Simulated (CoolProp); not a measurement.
A single-stage vapour-compression cycle with R1234ze(E): evaporating at 303.15 K (dew point), condensing at 334.15 K (bubble point), superheat 8 K, subcooling 0 K, compressor efficiency 0.6, no pressure losses. Each further row changes one setting.

Computed with CoolProp (reference Helmholtz-energy equation of state, Thol 2016).

```json
[
 {"case": "as stated", "cooling COP": "…", "pressure ratio": "2.26", "discharge temperature (K)": "349.1", "refrigerating effect (kJ/kg)": "125", "volumetric capacity (kJ/m³)": "3670"},
 {"case": "evaporating temperature 308.15 K", "cooling COP": "5.88", "pressure ratio": "…", "discharge temperature (K)": "347.9", "refrigerating effect (kJ/kg)": "129", "volumetric capacity (kJ/m³)": "…"},
 {"case": "condensing temperature 329.15 K", "cooling COP": "5.87", "pressure ratio": "2.00", "discharge temperature (K)": "…", "refrigerating effect (kJ/kg)": "133", "volumetric capacity (kJ/m³)": "3890"},
 {"case": "subcooling 5 K", "cooling COP": "5.02", "pressure ratio": "2.26", "discharge temperature (K)": "349.1", "refrigerating effect (kJ/kg)": "133", "volumetric capacity (kJ/m³)": "…"},
 {"case": "superheat 18 K", "cooling COP": "…", "pressure ratio": "2.26", "discharge temperature (K)": "…", "refrigerating effect (kJ/kg)": "135", "volumetric capacity (kJ/m³)": "3770"},
 {"case": "compressor efficiency 0.5", "cooling COP": "3.94", "pressure ratio": "2.26", "discharge temperature (K)": "353.8", "refrigerating effect (kJ/kg)": "125", "volumetric capacity (kJ/m³)": "3670"}
]
```

Task: Some entries are withheld; supply them.

Result: 
- as stated, cooling COP: 4.73
- evaporating temperature 308.15 K, pressure ratio: 1.96
- evaporating temperature 308.15 K, volumetric capacity (kJ/m³): 4340
- condensing temperature 329.15 K, discharge temperature (K): 343.3
- subcooling 5 K, volumetric capacity (kJ/m³): 3900
- superheat 18 K, cooling COP: 4.83
- superheat 18 K, discharge temperature (K): 359.2
